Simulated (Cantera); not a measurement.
Cantera with NASA thermochemical tables; ideal gases at 1 bar, condensed phases pure. Values are per mole of reaction as written; species without (g) are pure solids or liquids, kept so even where they would boil at 1 bar.

### Question
Between 300 and 773 K, where is each reaction favourable under standard conditions?
- 2 NH₄Cl = Cl₂(g) + 4 H₂(g) + 2 N(g)
- N₂(g) + 8 HCl(g) = 2 NH₄Cl + 3 Cl₂(g)

### Answer
- 2 NH₄Cl = Cl₂(g) + 4 H₂(g) + 2 N(g): ΔG° is 1316 kJ at 300 K and 913 kJ at 773 K; it stays positive (K < 1). ΔH° is 1562 kJ and ΔS° 839 J/K at 773 K.
- N₂(g) + 8 HCl(g) = 2 NH₄Cl + 3 Cl₂(g): ΔG° is 358 kJ at 300 K and 734 kJ at 773 K; it stays positive (K < 1). ΔH° is 139 kJ and ΔS° -769 J/K at 773 K.
